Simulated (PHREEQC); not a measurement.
PHREEQC input (ion-association model, wateq4f.dat):

```
SOLUTION 1
  temp 20
  units mol/kgw
  pH 7 charge
  C(4) 7.9e-05
  Na 0.198079
  S(6) 0.099
END
```

Output (species under 1e-08 mol/kgw left out):

```
Initial solution 1.

-----------------------------Solution composition------------------------------

	Elements           Molality       Moles

	C(4)              7.900e-05   7.900e-05
	Na                1.981e-01   1.981e-01
	S(6)              9.900e-02   9.900e-02

----------------------------Description of solution----------------------------

                                       pH  =   7.864      Charge balance
                                       pe  =   4.000
                        Activity of water  =   0.995
                 Ionic strength (mol/kgw)  =   2.596e-01
                       Mass of water (kg)  =   1.000e+00
                 Total alkalinity (eq/kg)  =   7.900e-05
                       Total CO2 (mol/kg)  =   7.900e-05
                       Temperature (°C)  =  20.00
                  Electrical balance (eq)  =  -2.498e-16
 Percent error, 100*(Cat-|An|)/(Cat+|An|)  =  -0.00
                               Iterations  =   5
                                  Total H  = 1.110125e+02
                                  Total O  = 5.590245e+01

----------------------------Distribution of species----------------------------

                                               Log       Log       Log    mole V
   Species          Molality    Activity  Molality  Activity     Gamma  cm³/mol

   OH-             7.183e-07   4.939e-07    -6.144    -6.306    -0.163     (0)
   H+              1.734e-08   1.368e-08    -7.761    -7.864    -0.103      0.00
   H2O             5.551e+01   9.953e-01     1.744    -0.002     0.000     18.05
C(4)          7.900e-05
   HCO3-           7.265e-05   5.317e-05    -4.139    -4.274    -0.136     (0)
   NaHCO3          3.702e-06   3.930e-06    -5.432    -5.406     0.026     (0)
   CO2             1.659e-06   1.761e-06    -5.780    -5.754     0.026     (0)
   CO3-2           5.703e-07   1.637e-07    -6.244    -6.786    -0.542     (0)
   NaCO3-          4.235e-07   3.100e-07    -6.373    -6.509    -0.136     (0)
Na            1.981e-01
   Na+             1.793e-01   1.314e-01    -0.746    -0.881    -0.135     (0)
   NaSO4-          1.873e-02   1.371e-02    -1.727    -1.863    -0.136     (0)
   NaHCO3          3.702e-06   3.930e-06    -5.432    -5.406     0.026     (0)
   NaCO3-          4.235e-07   3.100e-07    -6.373    -6.509    -0.136     (0)
S(6)          9.900e-02
   SO4-2           8.027e-02   2.150e-02    -1.095    -1.668    -0.572     (0)
   NaSO4-          1.873e-02   1.371e-02    -1.727    -1.863    -0.136     (0)
   HSO4-           3.606e-08   2.570e-08    -7.443    -7.590    -0.147     (0)

------------------------------Saturation indices-------------------------------

  Phase               SI** log IAP   log K(293 K,   1 atm)

  CO2(g)           -4.35     -5.75   -1.41  CO2
  H2(g)           -23.73    -26.86   -3.13  H2
  H2O(g)           -1.64     -0.00    1.64  H2O
  Mirabilite       -2.10     -3.45   -1.35  Na2SO4:10H2O
  Nahcolite        -4.56     -5.16   -0.59  NaHCO3
  Natron           -7.06     -8.57   -1.51  Na2CO3:10H2O
  O2(g)           -37.46    -40.31   -2.85  O2
  Thenardite       -3.26     -3.43   -0.17  Na2SO4
  Thermonatrite    -8.71     -8.55    0.16  Na2CO3:H2O
  Trona           -13.14    -13.71   -0.57  NaHCO3:Na2CO3:2H2O

**For a gas, SI = log10(fugacity). Fugacity = pressure * phi / 1 atm.
  For ideal gases, phi = 1.
```

No solid was allowed to form. Rows of some solids may be left out of the saturation table. The pe isn't typed and stays at its default of 4, so the indices of metals, sulfur and redox gases mean little.
